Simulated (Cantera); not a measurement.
# Adiabatic ignition

An adiabatic, constant-volume homogeneous reactor starts with C2H4 : O2 : N2 = 1 : 1.58 : 5.94 (molar parts), equivalence ratio 1.9, at 1498 K and 0.987 atm.

Model: GRI-Mech 3.0 (53 species, 325 reactions), integrated in Cantera. GRI-Mech 3.0 was tuned for natural gas; its chemistry of ethylene as a main component is partial and can be far from experiment. Above 3000 K some thermodynamic fits are extrapolated.

| t (s) | T (K) | P (bar) | x C2H4 | x O2 | x CH2CO | x N2O | x CH2O | x C2H2 | x HCO |
|---|---|---|---|---|---|---|---|---|---|
| 5.00e-6 | 1498 | 1.000 | 0.117 | 0.185 | 1.28e-7 | <1e-12 | 4.95e-8 | 5.69e-6 | 4.39e-9 |
| 1.14e-5 | 1498 | 1.000 | 0.117 | 0.185 | 5.27e-6 | 4.18e-12 | 2.00e-6 | 1.38e-5 | 1.47e-7 |
| 2.60e-5 | 1890 | 1.32 | 0.0592 | 0.126 | 0.0149 | 2.30e-8 | 0.00406 | 0.00881 | 0.000458 |
| 5.95e-5 | 3090 | 2.46 | <1e-12 | 0.000553 | <1e-12 | 1.91e-7 | 2.13e-8 | <1e-12 | 1.14e-6 |
| 0.000136 | 3034 | 2.43 | <1e-12 | 0.000700 | <1e-12 | 1.66e-7 | 1.67e-8 | <1e-12 | 1.09e-6 |
| 0.000310 | 3028 | 2.42 | <1e-12 | 0.000691 | <1e-12 | 1.78e-7 | 1.65e-8 | <1e-12 | 1.09e-6 |
| 0.000707 | 3027 | 2.42 | <1e-12 | 0.000685 | <1e-12 | 1.83e-7 | 1.65e-8 | <1e-12 | 1.09e-6 |
| 0.00161 | 3027 | 2.42 | <1e-12 | 0.000685 | <1e-12 | 1.84e-7 | 1.65e-8 | <1e-12 | 1.09e-6 |
| 0.00368 | 3027 | 2.42 | <1e-12 | 0.000685 | <1e-12 | 1.84e-7 | 1.65e-8 | <1e-12 | 1.09e-6 |
| 0.00841 | 3027 | 2.42 | <1e-12 | 0.000685 | <1e-12 | 1.84e-7 | 1.65e-8 | <1e-12 | 1.09e-6 |
| 0.0192 | 3027 | 2.42 | <1e-12 | 0.000685 | <1e-12 | 1.84e-7 | 1.65e-8 | <1e-12 | 1.09e-6 |
| 0.0438 | 3027 | 2.42 | <1e-12 | 0.000685 | <1e-12 | 1.84e-7 | 1.65e-8 | <1e-12 | 1.09e-6 |
| 0.100 | 3027 | 2.42 | <1e-12 | 0.000685 | <1e-12 | 1.84e-7 | 1.65e-8 | <1e-12 | 1.09e-6 |
x: mole fraction; the columns are a selection and need not sum to one.

```json
{
 "time_of_steepest_temperature_rise": "28.6 µs",
 "temperature at 0.100 s": "3027 K",
 "equilibrium_temperature": "3027 K",
 "x(C2H4) at 0.100 s": "<1e-12 (gas-phase equilibrium <1e-12)",
 "x(O2) at 0.100 s": "0.000685 (gas-phase equilibrium 0.000685)",
 "x(CH2CO) at 0.100 s": "<1e-12 (gas-phase equilibrium <1e-12)"
}
```
